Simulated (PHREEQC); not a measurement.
PHREEQC input (ion-association model, phreeqc.dat):

```
SOLUTION 1
  temp 20
  units mol/kgw
  pH 7 charge
  Cl 0.3
  Sr 0.15
END
```

Output:

```
Initial solution 1.

-----------------------------Solution composition------------------------------

	Elements           Molality       Moles

	Cl                3.000e-01   3.000e-01
	Sr                1.500e-01   1.500e-01

----------------------------Description of solution----------------------------

                                       pH  =   6.992      Charge balance
                                       pe  =   4.000
    Specific Conductance (µS/cm,  20°C)  = 22991
                        Density (g/cm³)  =   1.01884
                               Volume (L)  =   1.00485
                        Activity of water  =   0.992
                 Ionic strength (mol/kgw)  =   4.500e-01
                       Mass of water (kg)  =   1.000e+00
                 Total alkalinity (eq/kg)  =  -3.903e-12
                       Temperature (°C)  =  20.00
                  Electrical balance (eq)  =   2.623e-12
 Percent error, 100*(Cat-|An|)/(Cat+|An|)  =   0.00
                               Iterations  =   2
                                  Total H  = 1.110124e+02
                                  Total O  = 5.550622e+01

----------------------------Distribution of species----------------------------

                                               Log       Log       Log    mole V
   Species          Molality    Activity  Molality  Activity     Gamma  cm³/mol

   H+              1.325e-07   1.020e-07    -6.878    -6.992    -0.114      0.00
   OH-             1.036e-07   6.663e-08    -6.985    -7.176    -0.192     -3.26
   H2O             5.551e+01   9.923e-01     1.744    -0.003     0.000     18.05
Cl            3.000e-01
   Cl-             3.000e-01   1.977e-01    -0.523    -0.704    -0.181     18.47
H(0)          1.396e-25
   H2              6.979e-26   7.741e-26   -25.156   -25.111     0.045     28.61
O(0)          0.000e+00
   O2              0.000e+00   0.000e+00   -43.850   -43.805     0.045     29.98
Sr            1.500e-01
   Sr+2            1.500e-01   3.992e-02    -0.824    -1.399    -0.575    -16.63
   SrOH+           2.891e-08   1.993e-08    -7.539    -7.701    -0.162     (0)

------------------------------Saturation indices-------------------------------

  Phase               SI** log IAP   log K(293 K,   1 atm)

  H2(g)           -22.02    -25.11   -3.09  H2
  H2O(g)           -1.64     -0.00    1.63  H2O
  O2(g)           -40.95    -43.81   -2.85  O2

**For a gas, SI = log10(fugacity). Fugacity = pressure * phi / 1 atm.
  For ideal gases, phi = 1.
```

No solid was allowed to form. Species that the database lacks are ignored. Rows of some solids may be left out of the saturation table. The pe isn't typed and stays at its default of 4, so the indices of metals, sulfur and redox gases mean little.
